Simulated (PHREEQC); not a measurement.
Predominance of S at 10 °C: total S 0.002 mol/kgw, in an inert sodium salt; pH is set by adding NaOH or an inert acid, and the ionic strength runs from 0.11 to 0.23 mol/kgw over the map. No CO2 enters from the air. The second axis is pe, inside the stability field of water, with full redox equilibrium. The run lets Mirabilite, Sulfur precipitate or redissolve, and no other solid. The polysulfide entries of wateq4f.dat were taken out for this run. Each point names the form that holds most of the S.

Model: ion-association model, wateq4f.dat, run in PHREEQC.

At pe = 15.5, how does the predominant form change with pH (grid from 1 to 5, step 1)?

HSO4- at pH 1; SO4-2 at pH 2 to 5.

At pe = 12.5, how does the predominant form change with pH (grid from 1 to 8, step 1)?

HSO4- at pH 1; SO4-2 at pH 2 to 8.

Phases and species missing from the database can't appear, and slow reactions may keep a real system off this map. Away from 25 °C the constants follow the database's enthalpies or fits; those with neither stay at their 25 °C values.
